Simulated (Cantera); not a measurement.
A freely propagating, adiabatic, planar premixed flame of 7.75 % C₂H₆, 19.4 % O₂, 72.9 % N₂, unburnt at 425 K and 53000 Pa; mixture-averaged transport, grid criteria slope 0.08 and curve 0.16, no radiation.

Cantera simulation using GRI-Mech 3.0 (53 species, 325 reactions); the numbers are that mechanism's predictions, not measurements. Burning velocities carry a grid error of a few per cent, more on coarse grids.

x: mole fraction of selected species; z is measured from the peak of heat release.

```json
[
 {"z (mm)": "-2.18", "T (K)": "425", "u (m/s)": "0.590", "x C₂H₆": "0.0773", "x O₂": "0.193", "x CH₂CO": "1.18e-8", "x C₂H": "<1e-8", "x O": "<1e-8", "x HO₂": "[?]"},
 {"z (mm)": "-1.45", "T (K)": "428", "u (m/s)": "0.597", "x C₂H₆": "0.0769", "x O₂": "0.192", "x CH₂CO": "1.69e-7", "x C₂H": "<1e-8", "x O": "<1e-8", "x HO₂": "[?]"},
 {"z (mm)": "-1.09", "T (K)": "441", "u (m/s)": "0.619", "x C₂H₆": "0.0763", "x O₂": "0.190", "x CH₂CO": "1.59e-6", "x C₂H": "<1e-8", "x O": "<1e-8", "x HO₂": "[?]"},
 {"z (mm)": "-0.727", "T (K)": "533", "u (m/s)": "0.760", "x C₂H₆": "0.0731", "x O₂": "0.180", "x CH₂CO": "2.58e-5", "x C₂H": "<1e-8", "x O": "<1e-8", "x HO₂": "[?]"},
 {"z (mm)": "-0.363", "T (K)": "996", "u (m/s)": "1.48", "x C₂H₆": "0.0491", "x O₂": "0.134", "x CH₂CO": "0.000398", "x C₂H": "<1e-8", "x O": "1.26e-6", "x HO₂": "[?]"},
 {"z (mm)": "-0.182", "T (K)": "1401", "u (m/s)": "2.14", "x C₂H₆": "0.0203", "x O₂": "0.0882", "x CH₂CO": "0.00100", "x C₂H": "5.58e-8", "x O": "3.02e-5", "x HO₂": "[?]"},
 {"z (mm)": "0", "T (K)": "1758", "u (m/s)": "2.75", "x C₂H₆": "0.00146", "x O₂": "0.0415", "x CH₂CO": "0.000851", "x C₂H": "2.37e-6", "x O": "0.000252", "x HO₂": "[?]"},
 {"z (mm)": "0.182", "T (K)": "1938", "u (m/s)": "3.05", "x C₂H₆": "1.04e-5", "x O₂": "0.0148", "x CH₂CO": "0.000155", "x C₂H": "4.83e-6", "x O": "0.000488", "x HO₂": "[?]"},
 {"z (mm)": "0.363", "T (K)": "1997", "u (m/s)": "3.13", "x C₂H₆": "7.44e-8", "x O₂": "0.00495", "x CH₂CO": "1.80e-5", "x C₂H": "2.05e-6", "x O": "0.000497", "x HO₂": "[?]"},
 {"z (mm)": "0.727", "T (K)": "2023", "u (m/s)": "3.16", "x C₂H₆": "<1e-8", "x O₂": "0.000920", "x CH₂CO": "7.36e-7", "x C₂H": "1.66e-7", "x O": "0.000412", "x HO₂": "[?]"},
 {"z (mm)": "1.45", "T (K)": "2036", "u (m/s)": "3.18", "x C₂H₆": "<1e-8", "x O₂": "0.000417", "x CH₂CO": "<1e-8", "x C₂H": "<1e-8", "x O": "0.000333", "x HO₂": "[?]"},
 {"z (mm)": "2.91", "T (K)": "2051", "u (m/s)": "3.20", "x C₂H₆": "<1e-8", "x O₂": "0.000303", "x CH₂CO": "<1e-8", "x C₂H": "<1e-8", "x O": "0.000247", "x HO₂": "[?]"},
 {"z (mm)": "5.81", "T (K)": "2069", "u (m/s)": "3.22", "x C₂H₆": "<1e-8", "x O₂": "0.000187", "x CH₂CO": "<1e-8", "x C₂H": "<1e-8", "x O": "0.000152", "x HO₂": "[?]"}
]
```

**Question.** What belongs in the gaps?

**Answer.** 
- -2.18, x HO₂: 1.72e-7
- -1.45, x HO₂: 1.51e-6
- -1.09, x HO₂: 8.59e-6
- -0.727, x HO₂: 7.77e-5
- -0.363, x HO₂: 0.000320
- -0.182, x HO₂: 0.000220
- 0, x HO₂: 7.16e-5
- 0.182, x HO₂: 8.21e-6
- 0.363, x HO₂: 1.25e-6
- 0.727, x HO₂: 2.21e-7
- 1.45, x HO₂: 1.24e-7
- 2.91, x HO₂: 9.31e-8
- 5.81, x HO₂: 6.00e-8
